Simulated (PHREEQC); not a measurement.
PHREEQC input (ion-association model, phreeqc.dat):

```
SOLUTION 1
  temp 25
  units mmol/kgw
  pH 7 charge
  F 80
  K 40
  N(5) 18
END
```

Output (species under 1e-10 mol/kgw left out):

```
Initial solution 1.

-----------------------------Solution composition------------------------------

	Elements           Molality       Moles

	F                 8.000e-02   8.000e-02
	K                 4.000e-02   4.000e-02
	N(5)              1.800e-02   1.800e-02

----------------------------Description of solution----------------------------

                                       pH  =   2.684      Charge balance
                                       pe  =   4.000
    Specific Conductance (µS/cm,  25°C)  = 5434
                        Density (g/cm³)  =   0.99968
                               Volume (L)  =   1.00458
                        Activity of water  =   0.998
                 Ionic strength (mol/kgw)  =   4.241e-02
                       Mass of water (kg)  =   1.000e+00
                 Total alkalinity (eq/kg)  =  -5.800e-02
                       Temperature (°C)  =  25.00
                  Electrical balance (eq)  =   1.693e-15
 Percent error, 100*(Cat-|An|)/(Cat+|An|)  =   0.00
                               Iterations  =   8
                                  Total H  = 1.110704e+02
                                  Total O  = 5.556022e+01

----------------------------Distribution of species----------------------------

                                               Log       Log       Log    mole V
   Species          Molality    Activity  Molality  Activity     Gamma  cm³/mol

   H+              2.408e-03   2.072e-03    -2.618    -2.684    -0.065      0.00
   H2O             5.551e+01   9.977e-01     1.744    -0.001     0.000     18.07
F             8.000e-02
   HF              5.156e-02   5.207e-02    -1.288    -1.283     0.004     12.50
   F-              2.038e-02   1.676e-02    -1.691    -1.776    -0.085     -1.15
   HF2-            4.031e-03   3.348e-03    -2.395    -2.475    -0.081     22.23
K             4.000e-02
   K+              4.000e-02   3.294e-02    -1.398    -1.482    -0.084      9.15
N(5)          1.800e-02
   NO3-            1.800e-02   1.472e-02    -1.745    -1.832    -0.087     29.66

------------------------------Saturation indices-------------------------------

  Phase               SI** log IAP   log K(298 K,   1 atm)

  H2(g)           -13.42    -16.52   -3.10  H2
  H2O(g)           -1.50     -0.00    1.50  H2O
  O2(g)           -56.45    -59.35   -2.89  O2

**For a gas, SI = log10(fugacity). Fugacity = pressure * phi / 1 atm.
  For ideal gases, phi = 1.
```

This is a speciation only: nothing precipitates in the calculation. Species that the database lacks are ignored. Rows of some solids may be left out of the saturation table. The pe isn't typed and stays at its default of 4, so the indices of metals, sulfur and redox gases mean little. The printed conductance leaves out ions that have no diffusion coefficient in the database.
